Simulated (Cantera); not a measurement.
Predominance diagram of Fe at 627 °C against the partial pressures of O₂ and H₂O (log10, bar). Cantera with NASA thermochemical tables; ideal gases at 1 bar, condensed phases pure. Candidates: Fe(α), FeO(s), Fe(OH)₂(s), Fe(OH)₃(s), Fe₂O₃(s), Fe₃O₄(s). Only these pure phases compete in this equilibrium. FeO: taken at fixed stoichiometry.

```
log p(H₂O) \ log p(O₂)
        columns: -42, -39.5, -36.9, -34.4, -31.9, -29.4, -26.8, -24.3, -21.8, -19.2, -16.7, -14.2, -11.6, -9.1, -6.6, -4.1, -1.5, 1
      0  A A A A A A A B B C C C D D D D D D
   -2.5  A A A A A E E B B C C C D D D D D D
   -4.9  A A A E E E E B B C C C D D D D D D
   -7.4  A E E E E E E B B C C C D D D D D D
   -9.8  E E E E E E E B B C C C D D D D D D
  -12.3  E E E E E E E B B C C C D D D D D D
  -14.7  E E E E E E E B B C C C D D D D D D
  -17.2  E E E E E E E B B C C C D D D D D D
  -19.6  E E E E E E E B B C C C D D D D D D
  -22.1  E E E E E E E B B C C C D D D D D D
  -24.5  E E E E E E E B B C C C D D D D D D
    -27  E E E E E E E B B C C C D D D D D D
```

A: out of reach (another gas would pass 10 bar, or a non-metal would condense); B: FeO(s); C: Fe₃O₄(s); D: Fe₂O₃(s); E: Fe(α).
